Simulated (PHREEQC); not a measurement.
Dissolve 0.12 mol Pb(NO3)2, 4.8e-05 mol ZnCl2, 0.0056 mol NaH2PO4 and 0.011 mol Na2SO4 per kg of water at 20 °C. Closed to the air; pH follows from the charge balance.

All values are PHREEQC results (ion-association model, wateq4f.dat), not measurements.

```
quantity                           before    after
-------------------------------  --------  -------
pH                                   4.35     4.51
ionic strength (mol/kgw)            0.270    0.148
NO3- (mol/kgw)                      0.192    0.102
SO4-2 (mol/kgw)                   0.00294  0.00164
NaSO4- (mol/kgw)                 0.000104  3.59e-5
Cl- (mol/kgw)                     5.93e-5  3.35e-5
SI of Mirabilite (Na2SO4:10H2O)     -5.18    -5.89
SI of Goslarite (ZnSO4:7H2O)        -5.99    -6.36
```

Question: What was changed between the two runs?
A) Pb(NO3)2 replaced by Ni(NO3)2 at the same molality
B) diluted 2-fold with water
C) Na2SO4 from 0.011 to 0.0055 mol/kgw
D) Pb(NO3)2 from 0.12 to 0.108 mol/kgw

Answer: B, diluted 2-fold with water

This is a speciation only: nothing precipitates in the calculation. Some of these states are supersaturated (in Clpyromorphite, Hxypyromorphite, for instance). H3PO4, which wateq4f.dat lacks, is added to it with the constant of phreeqc.dat. The database has no phosphate complexes of Pb, Zn.
